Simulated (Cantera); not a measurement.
Cantera run:

```python
import numpy as np
import cantera as ct

gas_names = """
    Fe FeO Fe(OH)2 H HO2 H2 H2O H2O2 H2S H2SO4 O OH O2 O3 S SH SO SO2 SO3 S2 S2O S8
""".split()
cond_names = """
    Fe(a) Fe(c) Fe(d) Fe(L) FeO(s) FeO(L) Fe(OH)2(s) Fe(OH)3(s) FeS(a) FeS(b) FeS(c) FeS(L) FeSO4(s)
    FeS2(s) Fe2O3(s) Fe2S3O12(s) Fe3O4(s) H2O(s) H2O(L) H2SO4(L) S(cr1) S(cr2) S(L)
""".split()


def load(file, names, dense=False):
    # The tables refer to 1 bar. Condensed volumes are neglected.
    table = {s.name: s for s in ct.Species.list_from_file(file)}
    out = []
    for n in names:
        d = dict(table[n].input_data)
        d["thermo"] = dict(d["thermo"], **{"reference-pressure": 1e5})
        if dense:
            d["equation-of-state"] = {"model": "constant-volume", "density": "1e6 g/cm^3"}
        out.append(ct.Species.from_dict(d))
    return out


gas = ct.Solution(thermo="ideal-gas", species=load("nasa_gas.yaml", gas_names))
cond = {s.name: ct.Solution(thermo="fixed-stoichiometry", species=[s], name=s.name)
        for s in load("nasa_condensed.yaml", cond_names, dense=True)}
atoms = {
    'FeS': {'Fe': 1, 'S': 1},
    'H2': {'H': 2},
    'H2O': {'H': 2, 'O': 1},
}
top_T = {'FeSO4(s)': 950, 'FeS2(s)': 1010, 'Fe2O3(s)': 1830, 'Fe2S3O12(s)': 1100, 'Fe3O4(s)': 1870}  # K; cautious upper limits of use, not melting points


def equilibrate(T, P, feed):
    n = {}
    for name, mol in feed.items():
        for a, k in atoms[name].items():
            n[a] = n.get(a, 0.0) + k * mol
    gas.TPX = T, P, n
    mass = sum(n.values()) * gas.mean_molecular_weight
    gas.equilibrate("TP")
    valid = [c for c in cond.values() if c.min_temp <= T <= top_T.get(c.name, c.max_temp)]
    mix = ct.Mixture([(gas, mass / gas.mean_molecular_weight)] + [(c, 0.0) for c in valid])
    mix.T, mix.P = T, P
    mix.equilibrate("TP", solver="vcs", rtol=1e-11, max_steps=5000)
    return mix


results = []
P = 11  # Pa
for T in [900, 925, 950, 975, 1000, 1025, 1050, 1075, 1100, 1125, 1150, 1175]:
    for m in [0.74, 0.84, 0.96, 1.1, 1.2, 1.4, 1.6, 1.8, 2.1, 2.3, 2.7, 3]:
        feed = {'FeS': 1, 'H2': 17, 'H2O': m}  # mol
        mix = equilibrate(T, P, feed)
        results.append((T, P, feed, dict(zip(mix.species_names, mix.species_moles))))

for T, P, feed, n in results:
    print(f"{T:7g} {feed['H2O']:10.4g}  " + (" + ".join(c for c in cond_names if n.get(c, 0) > 1e-12) or "gas only"))
```

Output:

```
    900       0.74  Fe(a) + FeS(c)
    900       0.84  Fe(a) + FeS(c)
    900       0.96  Fe(a) + FeS(c)
    900        1.1  Fe(a) + FeS(c)
    900        1.2  Fe(a) + FeS(c)
    900        1.4  Fe(a) + FeS(c)
    900        1.6  Fe(a) + FeS(c)
    900        1.8  Fe(a) + FeS(c)
    900        2.1  Fe(a) + FeS(c)
    900        2.3  Fe(a) + FeO(s) + FeS(c)
    900        2.7  FeO(s) + FeS(c)
    900          3  FeO(s) + FeS(c)
    925       0.74  Fe(a) + FeS(c)
    925       0.84  Fe(a) + FeS(c)
    925       0.96  Fe(a) + FeS(c)
    925        1.1  Fe(a) + FeS(c)
    925        1.2  Fe(a) + FeS(c)
    925        1.4  Fe(a) + FeS(c)
    925        1.6  Fe(a) + FeS(c)
    925        1.8  Fe(a) + FeS(c)
    925        2.1  Fe(a) + FeS(c)
    925        2.3  Fe(a) + FeS(c)
    925        2.7  FeO(s) + FeS(c)
    925          3  FeO(s) + FeS(c)
    950       0.74  Fe(a) + FeS(c)
    950       0.84  Fe(a) + FeS(c)
    950       0.96  Fe(a) + FeS(c)
    950        1.1  Fe(a) + FeS(c)
    950        1.2  Fe(a) + FeS(c)
    950        1.4  Fe(a) + FeS(c)
    950        1.6  Fe(a) + FeS(c)
    950        1.8  Fe(a) + FeS(c)
    950        2.1  Fe(a) + FeS(c)
    950        2.3  Fe(a) + FeS(c)
    950        2.7  FeO(s) + FeS(c)
    950          3  FeO(s) + FeS(c)
    975       0.74  Fe(a) + FeS(c)
    975       0.84  Fe(a) + FeS(c)
    975       0.96  Fe(a) + FeS(c)
    975        1.1  Fe(a) + FeS(c)
    975        1.2  Fe(a) + FeS(c)
    975        1.4  Fe(a) + FeS(c)
    975        1.6  Fe(a) + FeS(c)
    975        1.8  Fe(a) + FeS(c)
    975        2.1  Fe(a) + FeS(c)
    975        2.3  Fe(a) + FeS(c)
    975        2.7  Fe(a) + FeS(c)
    975          3  FeO(s) + FeS(c)
   1000       0.74  Fe(a) + FeS(c)
   1000       0.84  Fe(a) + FeS(c)
   1000       0.96  Fe(a) + FeS(c)
   1000        1.1  Fe(a) + FeS(c)
   1000        1.2  Fe(a) + FeS(c)
   1000        1.4  Fe(a) + FeS(c)
   1000        1.6  Fe(a) + FeS(c)
   1000        1.8  Fe(a) + FeS(c)
   1000        2.1  Fe(a) + FeS(c)
   1000        2.3  Fe(a) + FeS(c)
   1000        2.7  Fe(a) + FeS(c)
   1000          3  Fe(a) + FeS(c)
   1025       0.74  Fe(a) + FeS(c)
   1025       0.84  Fe(a) + FeS(c)
   1025       0.96  Fe(a) + FeS(c)
   1025        1.1  Fe(a) + FeS(c)
   1025        1.2  Fe(a) + FeS(c)
   1025        1.4  Fe(a) + FeS(c)
   1025        1.6  Fe(a) + FeS(c)
   1025        1.8  Fe(a) + FeS(c)
   1025        2.1  Fe(a) + FeS(c)
   1025        2.3  Fe(a) + FeS(c)
   1025        2.7  Fe(a) + FeS(c)
   1025          3  Fe(a) + FeS(c)
   1050       0.74  Fe(a) + FeS(c)
   1050       0.84  Fe(a) + FeS(c)
   1050       0.96  Fe(a) + FeS(c)
   1050        1.1  Fe(a) + FeS(c)
   1050        1.2  Fe(a) + FeS(c)
   1050        1.4  Fe(a) + FeS(c)
   1050        1.6  Fe(a) + FeS(c)
   1050        1.8  Fe(a) + FeS(c)
   1050        2.1  Fe(a) + FeS(c)
   1050        2.3  Fe(a) + FeS(c)
   1050        2.7  Fe(a) + FeS(c)
   1050          3  Fe(a) + FeS(c)
   1075       0.74  Fe(a) + FeS(c)
   1075       0.84  Fe(a) + FeS(c)
   1075       0.96  Fe(a) + FeS(c)
   1075        1.1  Fe(a) + FeS(c)
   1075        1.2  Fe(a) + FeS(c)
   1075        1.4  Fe(a) + FeS(c)
   1075        1.6  Fe(a) + FeS(c)
   1075        1.8  Fe(a) + FeS(c)
   1075        2.1  Fe(a) + FeS(c)
   1075        2.3  Fe(a) + FeS(c)
   1075        2.7  Fe(a) + FeS(c)
   1075          3  Fe(a) + FeS(c)
   1100       0.74  Fe(a) + FeS(c)
   1100       0.84  Fe(a) + FeS(c)
   1100       0.96  Fe(a) + FeS(c)
   1100        1.1  Fe(a) + FeS(c)
   1100        1.2  Fe(a) + FeS(c)
   1100        1.4  Fe(a) + FeS(c)
   1100        1.6  Fe(a) + FeS(c)
   1100        1.8  Fe(a) + FeS(c)
   1100        2.1  Fe(a) + FeS(c)
   1100        2.3  Fe(a) + FeS(c)
   1100        2.7  Fe(a) + FeS(c)
   1100          3  Fe(a) + FeS(c)
   1125       0.74  Fe(a) + FeS(c)
   1125       0.84  Fe(a) + FeS(c)
   1125       0.96  Fe(a) + FeS(c)
   1125        1.1  Fe(a) + FeS(c)
   1125        1.2  Fe(a) + FeS(c)
   1125        1.4  Fe(a) + FeS(c)
   1125        1.6  Fe(a) + FeS(c)
   1125        1.8  Fe(a) + FeS(c)
   1125        2.1  Fe(a) + FeS(c)
   1125        2.3  Fe(a) + FeS(c)
   1125        2.7  Fe(a) + FeS(c)
   1125          3  Fe(a) + FeS(c)
   1150       0.74  Fe(a) + FeS(c)
   1150       0.84  Fe(a) + FeS(c)
   1150       0.96  Fe(a) + FeS(c)
   1150        1.1  Fe(a) + FeS(c)
   1150        1.2  Fe(a) + FeS(c)
   1150        1.4  Fe(a) + FeS(c)
   1150        1.6  Fe(a) + FeS(c)
   1150        1.8  Fe(a) + FeS(c)
   1150        2.1  Fe(a) + FeS(c)
   1150        2.3  Fe(a) + FeS(c)
   1150        2.7  Fe(a) + FeS(c)
   1150          3  Fe(a) + FeS(c)
   1175       0.74  Fe(a) + FeS(c)
   1175       0.84  Fe(a) + FeS(c)
   1175       0.96  Fe(a) + FeS(c)
   1175        1.1  Fe(a) + FeS(c)
   1175        1.2  Fe(a) + FeS(c)
   1175        1.4  Fe(a) + FeS(c)
   1175        1.6  Fe(a) + FeS(c)
   1175        1.8  Fe(a) + FeS(c)
   1175        2.1  Fe(a) + FeS(c)
   1175        2.3  Fe(a) + FeS(c)
   1175        2.7  Fe(a) + FeS(c)
   1175          3  Fe(a) + FeS(c)
```

Cantera equilibrium calculation (NASA polynomials, part measured and part estimated; ideal gas, pure solids and liquids). Mutual solubility and eutectic melting of coexisting phases are not modelled. The tables' stoichiometric FeO is somewhat more stable than real wüstite, so its field is too wide. FeO, FeS: taken at fixed stoichiometry.
